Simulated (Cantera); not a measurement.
Cantera with NASA thermochemical tables; ideal gases at 1 bar, condensed phases pure. Values are per mole of reaction as written; species without (g) are pure solids or liquids, kept so even where they would boil at 1 bar. NbO: taken at fixed stoichiometry.

Question: Between 1525 and 2425 K, where is each reaction favourable under standard conditions?
- 2 NH3(g) + 6 NbO2(g) → 6 NbO + 6 OH(g) + N2(g)

Answer: 
- 2 NH3(g) + 6 NbO2(g) → 6 NbO + 6 OH(g) + N2(g): ΔG° is -421 kJ at 1525 K and -223 kJ at 2425 K; it stays negative (K > 1). ΔH° is -264 kJ and ΔS° -17 J/K at 2425 K.
